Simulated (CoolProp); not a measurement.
Saturation properties of CF3OCH3 (HFE-143m).

Computed with CoolProp (reference Helmholtz-energy equation of state, Akasaka 2012).

| T (°C) | p (MPa) | vapour density (kg/m³) |
|---|---|---|
| 4.55 | 0.3008 | 14.51 |
| 15.05 | 0.4246 | 20.32 |
| 25.55 | 0.5836 | 27.89 |
| 35.95 | 0.7815 | 37.59 |
| 46.45 | 1.028 | 50.21 |
| 56.95 | 1.329 | 66.61 |
| 67.45 | 1.692 | 88.26 |
| 77.95 | 2.124 | 117.8 |

It boils at -23.6 °C under 1 atm.
